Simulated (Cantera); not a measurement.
A closed system holds: 1 mol PbO, 11 mol CO, 0.16 mol N₂, 0.58 mol C, equilibrated at 5.00 bar.

Method: chemical equilibrium by Gibbs-energy minimisation in Cantera with the NASA 1993 tables (ideal gas, pure condensed phases). Candidate condensed phases: C, Pb, PbO, PbO₂, Pb₃O₄; 27 gas species. Gases not in the tables: (PbO)n polymers. The numbers say what is thermodynamically allowed, not how fast it happens.

**Question.** At 2125 K, list the 6 most abundant gas species with their mole fractions, and the condensed phases.

**Answer.** CO 0.876, Pb 0.0782, CO₂ 0.0329, N₂ 0.0126, Pb₂ 0.000118, PbO 0.000103. Condensed: gas only.
